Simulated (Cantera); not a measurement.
Feed: 1 mol CHF₃, 0.071 mol H₂, held at 0.133 bar.

Equilibrium computed with Cantera from the NASA thermochemical tables; the gas is ideal and each condensed phase is pure. Candidate condensed phases: C, C₆H₆, C₇H₈, C₈H₁₈; 95 gas species. Gases not in the tables: C₂F₆ and larger saturated fluorocarbons. Rates play no part. All values below are at 2027 °C.

Base state: HF 0.647, CF₄ 0.190, CF₂ 0.114, F 0.0407, CF₃ 0.00801, CF 0.000678, CHF₃ 1.56e-5, H 1.33e-5 (mole fractions); condensed: C(graphite).

Task: What changes in the equilibrium state with this change: CHF₃ replaced by CCl₄?

Result: 
```csv
species,before,after
Cl,0,0.934
HCl,0,0.0365
Cl₂,0,0.0290
HF,0.647,0
CF₄,0.190,0
CF₂,0.114,0
F,0.0407,0
CF₃,0.00801,0
CF,0.000678,0
C₂Cl₂,0,9.96e-5
CHF₃,1.56e-5,0
"C(graphite), mol",0.448,0.999
```
